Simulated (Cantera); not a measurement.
Adiabatic ignition

An adiabatic, constant-volume homogeneous reactor starts with 6.82 % C2H4, 11.4 % O2, 81.8 % N2, equivalence ratio 1.8, at 1075 K and 1.00 bar.

Computed with Cantera and GRI-Mech 3.0 (53 species, 325 reactions). GRI-Mech 3.0 was tuned for natural gas; its chemistry of ethylene as a main component is partial and can be far from experiment.

```csv
t (s),T (K),P (bar),x C2H4,x O2,x N2O,x C2H,x C2H2,x H2
2.00e-6,1075,1.00,0.0682,0.114,<1e-12,<1e-12,3.12e-11,3.12e-11
4.86e-6,1075,1.00,0.0682,0.114,<1e-12,<1e-12,7.57e-11,7.57e-11
1.18e-5,1075,1.00,0.0682,0.114,<1e-12,<1e-12,1.84e-10,1.84e-10
2.87e-5,1075,1.00,0.0682,0.114,<1e-12,<1e-12,4.47e-10,4.47e-10
6.97e-5,1075,1.00,0.0682,0.114,<1e-12,<1e-12,1.09e-9,1.09e-9
0.000169,1075,1.00,0.0682,0.114,<1e-12,<1e-12,2.64e-9,2.64e-9
0.000412,1075,1.00,0.0682,0.114,<1e-12,<1e-12,6.41e-9,6.41e-9
0.00100,1075,1.00,0.0682,0.114,<1e-12,<1e-12,1.56e-8,1.56e-8
0.00243,1075,1.00,0.0682,0.114,<1e-12,<1e-12,3.79e-8,3.79e-8
0.00590,1075,1.00,0.0682,0.114,<1e-12,<1e-12,9.20e-8,9.21e-8
0.0143,1075,1.000,0.0682,0.114,<1e-12,<1e-12,2.24e-7,2.25e-7
0.0349,2414,2.45,<1e-12,7.10e-6,1.35e-8,<1e-12,<1e-12,0.0594
0.0847,2415,2.45,<1e-12,7.18e-6,9.55e-9,<1e-12,<1e-12,0.0594
0.206,2415,2.45,<1e-12,7.18e-6,9.54e-9,<1e-12,<1e-12,0.0594
0.500,2415,2.45,<1e-12,7.18e-6,9.54e-9,<1e-12,<1e-12,0.0594
```
x: mole fraction; the columns are a selection and need not sum to one.

```yaml
time_of_steepest_temperature_rise: 31.5 ms
temperature at 0.500 s: 2415 K
equilibrium_temperature: 2415 K
x(C2H4) at 0.500 s: <1e-12 (gas-phase equilibrium <1e-12)
x(O2) at 0.500 s: 7.18e-6 (gas-phase equilibrium 7.18e-6)
x(N2O) at 0.500 s: 9.54e-9 (gas-phase equilibrium 9.54e-9)
```
